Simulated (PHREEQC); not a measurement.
Part of a PHREEQC output (ion-association model, wateq4f.dat) (species under 1e-09 mol/kgw left out):

```
Initial solution 1.

-----------------------------Solution composition------------------------------

	Elements           Molality       Moles

	Cl                3.300e-02   3.300e-02
	Cu(2)             6.500e-02   6.500e-02
	K                 3.300e-02   3.300e-02
	S(6)              2.350e-01   2.350e-01

----------------------------Description of solution----------------------------

                                       pH  =   0.886      Charge balance
                                       pe  =   4.000
                        Activity of water  =   0.991
                 Ionic strength (mol/kgw)  =   3.703e-01
                       Mass of water (kg)  =   1.000e+00
                 Total alkalinity (eq/kg)  =  -3.400e-01
                       Temperature (°C)  =  25.00
                  Electrical balance (eq)  =  -3.469e-16
 Percent error, 100*(Cat-|An|)/(Cat+|An|)  =  -0.00
                               Iterations  =  11
                                  Total H  = 1.113524e+02
                                  Total O  = 5.644622e+01

----------------------------Distribution of species----------------------------

                                               Log       Log       Log    mole V
   Species          Molality    Activity  Molality  Activity     Gamma  cm³/mol

   H+              1.679e-01   1.301e-01    -0.775    -0.886    -0.111      0.00
   H2O             5.551e+01   9.913e-01     1.744    -0.004     0.000     18.07
Cl            3.300e-02
   Cl-             3.198e-02   2.127e-02    -1.495    -1.672    -0.177     (0)
   CuCl+           1.006e-03   6.761e-04    -2.998    -3.170    -0.172     (0)
   CuCl2           7.092e-06   7.724e-06    -5.149    -5.112     0.037     (0)
Cu(2)         6.500e-02
   Cu+2            4.332e-02   1.181e-02    -1.363    -1.928    -0.564     (0)
   CuSO4           2.067e-02   2.251e-02    -1.685    -1.648     0.037     (0)
   CuCl+           1.006e-03   6.761e-04    -2.998    -3.170    -0.172     (0)
   CuCl2           7.092e-06   7.724e-06    -5.149    -5.112     0.037     (0)
   CuOH+           1.338e-09   8.997e-10    -8.873    -9.046    -0.172     (0)
K             3.300e-02
   K+              3.109e-02   2.068e-02    -1.507    -1.684    -0.177     (0)
   KSO4-           1.913e-03   1.357e-03    -2.718    -2.868    -0.149     (0)
S(6)          2.350e-01
   HSO4-           1.721e-01   1.181e-01    -0.764    -0.928    -0.163     (0)
   SO4-2           4.036e-02   9.337e-03    -1.394    -2.030    -0.636     (0)
   CuSO4           2.067e-02   2.251e-02    -1.685    -1.648     0.037     (0)
   KSO4-           1.913e-03   1.357e-03    -2.718    -2.868    -0.149     (0)

------------------------------Saturation indices-------------------------------

  Phase               SI** log IAP   log K(298 K,   1 atm)

  Antlerite       -12.58     -4.29    8.29  Cu3(OH)4SO4
  Atacamite       -10.22     -2.88    7.34  Cu2(OH)3Cl
  Brochantite     -19.79     -4.45   15.34  Cu4(OH)6SO4
  Chalcanthite     -1.34     -3.98   -2.64  CuSO4:5H2O
  Cu(OH)2          -8.80     -0.16    8.64  Cu(OH)2
  CuOCuSO4        -15.65     -4.12   11.53  CuO:CuSO4
  CuSO4            -6.97     -3.96    3.01  CuSO4
  H2(g)            -9.77    -12.92   -3.15  H2
  H2O(g)           -1.51     -0.00    1.51  H2O
  Langite         -21.24     -4.45   16.79  Cu4(OH)6SO4:H2O
  Melanothallite   -9.00     -5.27    3.73  CuCl2
  O2(g)           -63.65    -66.54   -2.89  O2
  Tenorite         -7.78     -0.16    7.62  CuO

**For a gas, SI = log10(fugacity). Fugacity = pressure * phi / 1 atm.
  For ideal gases, phi = 1.
```

What share of the K does its main species hold, and what mean charge does dissolved K carry?

K+ holds 94 % of the K; over all its species the charge per K is 0.88.

Precipitation was switched off in this run. Complexes and solids missing from the database can't appear. Rows of some solids may be left out of the saturation table. The pe isn't typed and stays at its default of 4, so the indices of metals, sulfur and redox gases mean little.
